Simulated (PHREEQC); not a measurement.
0.011 g of hydrous ferric oxide (600 m²/g; 0.2 weak and 0.005 strong sites per Fe, Dzombak-Morel constants, diffuse double layer) in 1 kg of water with 0.3 mol/kgw of an inert sodium salt and 6.3e-06 mol/kgw ZnCl2 and 5.8e-06 mol/kgw CdCl2, at 25 °C; the pH is set by adding NaOH or the inert anion's acid. Oxygen is held at 0.21 atm. No CO2 enters from the air. Precipitation was switched off in this run.

The series has 17 steps of pH, from 4 to 10.

The numbers come from PHREEQC with the ion-association model, wateq4f.dat.

**Question.** Near which pH is half of the Zn sorbed, and on which side is more sorbed?

**Answer.** Near pH 7.7, with more sorbed at higher pH.

**Question.** Near which pH is half of the Cd sorbed, and on which side is more sorbed?

**Answer.** Near pH 8.6, with more sorbed at higher pH.

**Question.** At which pH does the surface charge pass through zero?

**Answer.** Near pH 9.1.
